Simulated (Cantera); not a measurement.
Feed: 1 mol C₂F₆, 0.46 mol HCl, 0.61 mol F₂, at 0.0353 Torr.

Cantera equilibrium calculation (NASA polynomials, part measured and part estimated; ideal gas, pure solids and liquids). Candidate condensed phases: C, C₆H₆, C₇H₈, C₈H₁₈; 118 gas species. The feed counts by its element totals alone. Equilibrium is a limit: real reactors are often held back by kinetics, nucleation or transport. All values below are at 2325 K.

Base state: F 0.848, Cl 0.0607, HF 0.0604, CF 0.0155, CF₂ 0.0143, C₃ 0.000562, C 0.000266, H 0.000235 (mole fractions); condensed: C(graphite).

Q: What changes in the equilibrium state with this change: C₂F₆ replaced by CHF₃?

A: 
| species | before | after |
|---|---|---|
| F | 0.848 | 0.571 |
| HF | 0.0604 | 0.311 |
| Cl | 0.0607 | 0.0986 |
| CF₂ | 0.0143 | 0.00647 |
| CF | 0.0155 | 0.0104 |
| HCl | 7.71e-6 | 9.59e-5 |
| H | 0.000235 | 0.00180 |
| C₂ | 5.01e-5 | 5.01e-5 |
| C₃ | 0.000562 | 0.000562 |
| C(graphite), mol | 1.76 | 0.912 |
